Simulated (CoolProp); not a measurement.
The fluid at 298.15 K and 1.4 MPa flows at 3.2 m/s in a round tube of 20 mm bore and 0.25 µm roughness, fully developed (64/Re and Nu = 3.66 if laminar; Colebrook and Gnielinski if turbulent). The same conditions are run with several fluids, on thermodynamics alone (safety and materials aside).

The numbers come from the reference Helmholtz-energy equation of state of each fluid (CH2F2 (R32): Tillner-Roth 1997; CHF3 (R23): Penoncello 2003; C2F6 (R116): Lemmon 2006; ethane: Bücker 2006; sulfur hexafluoride: Guder 2009) in CoolProp.

```tsv
fluid	Reynolds number	Darcy friction factor	pressure drop (Pa/m)	heat-transfer coefficient (W/(m² K))	mass flow (kg/h)
CH2F2 (R32)	172000	0.0162	152	301	133
CHF3 (R23)	189000	0.0159	182	261	162
C2F6 (R116)	411000	0.0138	329	481	337
ethane	126000	0.0172	84.5	275	69.3
sulfur hexafluoride	408000	0.0138	356	452	365
```

Transport values come from each fluid's own correlations; those of CH2F2 (R32), C2F6 (R116) are estimates that may be off by 10 % or more.
